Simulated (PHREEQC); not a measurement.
Part of a PHREEQC output (ion-association model, wateq4f.dat) (species under 1e-09 mol/kgw left out):

```
Initial solution 1.

-----------------------------Solution composition------------------------------

	Elements           Molality       Moles

	Cl                3.300e-05   3.300e-05
	Cu(2)             2.400e-01   2.400e-01
	Na                4.400e-04   4.400e-04
	S(6)              2.402e-01   2.402e-01

----------------------------Description of solution----------------------------

                                       pH  =   4.389      Charge balance
                                       pe  =   4.000
                        Activity of water  =   0.994
                 Ionic strength (mol/kgw)  =   4.489e-01
                       Mass of water (kg)  =   1.000e+00
                 Total alkalinity (eq/kg)  =  -3.300e-05
                       Temperature (°C)  =  25.00
                  Electrical balance (eq)  =   1.138e-15
 Percent error, 100*(Cat-|An|)/(Cat+|An|)  =   0.00
                               Iterations  =  15
                                  Total H  = 1.110128e+02
                                  Total O  = 5.646726e+01

----------------------------Distribution of species----------------------------

                                               Log       Log       Log    mole V
   Species          Molality    Activity  Molality  Activity     Gamma  cm³/mol

   H+              5.320e-05   4.086e-05    -4.274    -4.389    -0.115      0.00
   H2O             5.551e+01   9.940e-01     1.744    -0.003     0.000     18.07
Cl            3.300e-05
   Cl-             3.064e-05   1.996e-05    -4.514    -4.700    -0.186     (0)
   CuCl+           2.355e-06   1.550e-06    -5.628    -5.810    -0.182     (0)
Cu(2)         2.400e-01
   CuSO4           1.278e-01   1.417e-01    -0.893    -0.848     0.045     (0)
   Cu+2            1.120e-01   2.885e-02    -0.951    -1.540    -0.589     (0)
   Cu2(OH)2+2      7.541e-05   2.156e-05    -4.123    -4.666    -0.544     (0)
   CuOH+           1.067e-05   7.020e-06    -4.972    -5.154    -0.182     (0)
   CuCl+           2.355e-06   1.550e-06    -5.628    -5.810    -0.182     (0)
   Cu(OH)2         3.217e-07   3.568e-07    -6.492    -6.448     0.045     (0)
Na            4.400e-04
   Na+             3.919e-04   2.787e-04    -3.407    -3.555    -0.148     (0)
   NaSO4-          4.814e-05   3.360e-05    -4.317    -4.474    -0.156     (0)
S(6)          2.402e-01
   CuSO4           1.278e-01   1.417e-01    -0.893    -0.848     0.045     (0)
   SO4-2           1.122e-01   2.406e-02    -0.950    -1.619    -0.669     (0)
   HSO4-           1.419e-04   9.558e-05    -3.848    -4.020    -0.172     (0)
   NaSO4-          4.814e-05   3.360e-05    -4.317    -4.474    -0.156     (0)

------------------------------Saturation indices-------------------------------

  Phase               SI** log IAP   log K(298 K,   1 atm)

  Antlerite         3.02     11.31    8.29  Cu3(OH)4SO4
  Atacamite        -1.96      5.38    7.34  Cu2(OH)3Cl
  Brochantite       3.20     18.54   15.34  Cu4(OH)6SO4
  Chalcanthite     -0.53     -3.17   -2.64  CuSO4:5H2O
  Cu(OH)2          -1.41      7.23    8.64  Cu(OH)2
  CuOCuSO4         -7.45      4.08   11.53  CuO:CuSO4
  CuSO4            -6.17     -3.16    3.01  CuSO4
  H2(g)           -16.78    -19.93   -3.15  H2
  H2O(g)           -1.51     -0.00    1.51  H2O
  Halite           -9.84     -8.25    1.58  NaCl
  Langite           1.75     18.54   16.79  Cu4(OH)6SO4:H2O
  Melanothallite  -14.67    -10.94    3.73  CuCl2
  Mirabilite       -7.64     -8.75   -1.11  Na2SO4:10H2O
  O2(g)           -49.64    -52.53   -2.89  O2
  Tenorite         -0.38      7.24    7.62  CuO
  Thenardite       -8.55     -8.73   -0.18  Na2SO4

**For a gas, SI = log10(fugacity). Fugacity = pressure * phi / 1 atm.
  For ideal gases, phi = 1.
```

Q: What share of the Cu does its main species hold, and what mean charge does dissolved Cu carry?

A: CuSO4 holds 53 % of the Cu; over all its species the charge per Cu is 0.93.

Precipitation was switched off in this run. Saturation is exceeded, for instance for Antlerite, Brochantite; the values hold only as long as no solid forms. Rows of some solids may be left out of the saturation table. The pe isn't typed and stays at its default of 4, so the indices of metals, sulfur and redox gases mean little.
